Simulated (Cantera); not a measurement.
Charge: 1 mol CHF3, 0.81 mol CH4, at 0.00760 bar.

These are equilibrium values from Cantera (NASA tables, ideal gas, pure condensed phases), not measurements of a reactor. Candidate condensed phases: C, C6H6, C7H8, C8H18; 95 gas species. Rates play no part. All values below are at 1650 °C.

Base state: HF 0.827, H2 0.169, H 0.00444, C2H2 (acetylene) 7.61e-5 (mole fractions); condensed: C(graphite).

Question: What changes in the equilibrium state with this change: CHF3 replaced by CCl4?

Answer: 
| species | before | after |
|---|---|---|
| HCl | 0 | 0.807 |
| Cl | 0 | 0.191 |
| H2 | 0.169 | 0.00118 |
| HF | 0.827 | 0 |
| Cl2 | 0 | 0.000937 |
| C2H2 (acetylene) | 7.61e-5 | 5.34e-7 |
| C(graphite), mol | 1.81 | 1.81 |
